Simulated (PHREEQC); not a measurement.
0.045 g of hydrous ferric oxide (600 m²/g; 0.2 weak and 0.005 strong sites per Fe, Dzombak-Morel constants, diffuse double layer) in 1 kg of water with 0.1 mol/kgw of an inert sodium salt and 7.7e-06 mol/kgw CdCl2, at 25 °C; the pH is set by adding NaOH or the inert anion's acid. Oxygen alone is held at its pressure in air (log pO2 = -0.68). CO2 from the air is kept out. No solid was allowed to form.

Base run: PHREEQC, ion-association model, wateq4f.dat. Each further column changes one thing. The table gives surface charge σ (C/m²).

```json
[
 {"pH": "3", "base": "0.363", "background salt from 0.1 to 0.01 mol/kgw": "0.324", "oxide from 0.045 to 0.22 g/kgw": "0.363"},
 {"pH": "4.33", "base": "0.291", "background salt from 0.1 to 0.01 mol/kgw": "0.178", "oxide from 0.045 to 0.22 g/kgw": "0.291"},
 {"pH": "5", "base": "0.215", "background salt from 0.1 to 0.01 mol/kgw": "0.113", "oxide from 0.045 to 0.22 g/kgw": "0.215"},
 {"pH": "5.67", "base": "0.142", "background salt from 0.1 to 0.01 mol/kgw": "0.067", "oxide from 0.045 to 0.22 g/kgw": "0.142"},
 {"pH": "7", "base": "0.047", "background salt from 0.1 to 0.01 mol/kgw": "0.018", "oxide from 0.045 to 0.22 g/kgw": "0.046"},
 {"pH": "8.33", "base": "-0.003", "background salt from 0.1 to 0.01 mol/kgw": "-0.001", "oxide from 0.045 to 0.22 g/kgw": "-0.007"},
 {"pH": "9", "base": "-0.028", "background salt from 0.1 to 0.01 mol/kgw": "-0.010", "oxide from 0.045 to 0.22 g/kgw": "-0.033"},
 {"pH": "9.67", "base": "-0.061", "background salt from 0.1 to 0.01 mol/kgw": "-0.024", "oxide from 0.045 to 0.22 g/kgw": "-0.069"},
 {"pH": "11", "base": "-0.169", "background salt from 0.1 to 0.01 mol/kgw": "-0.087", "oxide from 0.045 to 0.22 g/kgw": "-0.186"}
]
```

The oxide is taken as insoluble; below pH 4 it would dissolve.
